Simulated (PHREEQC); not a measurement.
PHREEQC input (ion-association model, phreeqc.dat):

```
SOLUTION 1
  temp 25
  pressure 100
  units mol/kgw
  pH 7 charge
  Si 0.00016
  F 0.00576
  N(-3) 0.00032
  B 0.0012
  S(6) 0.0083
END
```

Output (species under 1e-10 mol/kgw left out):

```
Initial solution 1.

-----------------------------Solution composition------------------------------

	Elements           Molality       Moles

	B                 1.200e-03   1.200e-03
	F                 5.760e-03   5.760e-03
	N(-3)             3.200e-04   3.200e-04
	S(6)              8.300e-03   8.300e-03
	Si                1.600e-04   1.600e-04

----------------------------Description of solution----------------------------

                                       pH  =   1.914      Charge balance
                                       pe  =   4.000
    Specific Conductance (µS/cm,  25°C)  = 5194
                        Density (g/cm³)  =   1.00218
                               Volume (L)  =   0.99881
                        Activity of water  =   1.000
                 Ionic strength (mol/kgw)  =   1.889e-02
                       Mass of water (kg)  =   1.000e+00
                 Total alkalinity (eq/kg)  =  -2.204e-02
                       Temperature (°C)  =  25.00
                           Pressure (atm)  = 100.00
                  Electrical balance (eq)  =  -1.527e-12
 Percent error, 100*(Cat-|An|)/(Cat+|An|)  =  -0.00
                               Iterations  =  16
                                  Total H  = 1.110367e+02
                                  Total O  = 5.554203e+01

----------------------------Distribution of species----------------------------

                                               Log       Log       Log    mole V
   Species          Molality    Activity  Molality  Activity     Gamma  cm³/mol

   H+              1.367e-02   1.219e-02    -1.864    -1.914    -0.050      0.00
   H2O             5.551e+01   9.995e-01     1.744    -0.000     0.000     17.99
B             1.200e-03
   H3BO3           7.726e-04   7.760e-04    -3.112    -3.110     0.002     38.96
   BF4-            3.673e-04   3.210e-04    -3.435    -3.493    -0.058     (0)
   BF3OH-          4.210e-05   3.680e-05    -4.376    -4.434    -0.058     (0)
   BF2(OH)2-       1.793e-05   1.567e-05    -4.746    -4.805    -0.058     (0)
   BF(OH)3-        7.814e-08   6.830e-08    -7.107    -7.166    -0.058     (0)
F             5.760e-03
   HF              3.265e-03   3.280e-03    -2.486    -2.484     0.002     12.70
   BF4-            3.673e-04   3.210e-04    -3.435    -3.493    -0.058     (0)
   F-              2.178e-04   1.896e-04    -3.662    -3.722    -0.060     -0.95
   SiF6-2          1.067e-04   6.317e-05    -3.972    -4.200    -0.228     42.63
   BF3OH-          4.210e-05   3.680e-05    -4.376    -4.434    -0.058     (0)
   BF2(OH)2-       1.793e-05   1.567e-05    -4.746    -4.805    -0.058     (0)
   HF2-            2.616e-06   2.287e-06    -5.582    -5.641    -0.058     22.19
   BF(OH)3-        7.814e-08   6.830e-08    -7.107    -7.166    -0.058     (0)
N(-3)         3.200e-04
   NH4+            3.090e-04   2.675e-04    -3.510    -3.573    -0.063     18.22
   NH4SO4-         1.099e-05   9.602e-06    -4.959    -5.018    -0.058     37.75
S(6)          8.300e-03
   SO4-2           4.813e-03   2.844e-03    -2.318    -2.546    -0.228     14.46
   HSO4-           3.476e-03   3.038e-03    -2.459    -2.517    -0.058     40.16
   NH4SO4-         1.099e-05   9.602e-06    -4.959    -5.018    -0.058     37.75
Si            1.600e-04
   SiF6-2          1.067e-04   6.317e-05    -3.972    -4.200    -0.228     42.63
   H4SiO4          5.330e-05   5.353e-05    -4.273    -4.271     0.002     52.21

------------------------------Saturation indices-------------------------------

  Phase               SI** log IAP   log K(298 K, 100 atm)

  Chalcedony       -0.73     -4.27   -3.54  SiO2
  H2(g)           -11.88    -15.03   -3.15  H2
  H2O(g)           -1.47     -0.00    1.47  H2O
  NH3(g)          -12.67    -10.91    1.75  NH3
  O2(g)           -59.47    -62.41   -2.95  O2
  Quartz           -0.30     -4.27   -3.97  SiO2
  SiO2(a)          -1.53     -4.27   -2.74  SiO2

**For a gas, SI = log10(fugacity). Fugacity = pressure * phi / 1 atm.
  For ideal gases, phi = 1.
```

This is a speciation only: nothing precipitates in the calculation. Complexes and solids missing from the database can't appear. Under pressure, the constants of complexes without a molar volume in the database are unreliable. SiF6-2 is the database's only silicon fluoride. Real BF4- forms and hydrolyses slowly; the run takes it at equilibrium. Rows of some solids may be left out of the saturation table. The pe isn't typed and stays at its default of 4, so the indices of metals, sulfur and redox gases mean little. The printed conductance leaves out ions that have no diffusion coefficient in the database. Solids without a molar volume get a wrong pressure term in the table.
